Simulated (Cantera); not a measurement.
Feed: 1 mol SiC, a varied amount of CO2, 460 mol N2, equilibrated at 2175 K and 1.00 bar.

Cantera equilibrium calculation (NASA polynomials, part measured and part estimated; ideal gas, pure solids and liquids). Candidate condensed phases: C, Si, SiC, SiO2, Si2N2O, Si3N4; 34 gas species. Equilibrium is a limit: real reactors are often held back by kinetics, nucleation or transport.

Problem. Which condensed phases are stable at each of these points (n(CO2) (mol)): 0.5, 0.63, 0.79, 1, 1.3, 1.6, 2?

Solution. 
```
n(CO2) (mol)  condensed phases  Si condensed (%)
------------  ----------------  ----------------
0.5                     SiC(s)              70.4
0.63                    SiC(s)              63.8
0.79                    SiC(s)              55.7
1                       SiC(s)              45.2
1.3                     SiC(s)              30.1
1.6                     SiC(s)              15.0
2                     gas only               0.0
```

From 0.5 mol CO2 to 1.6 mol CO2 the condensed part is SiC(s). At 2 mol CO2 nothing is condensed.
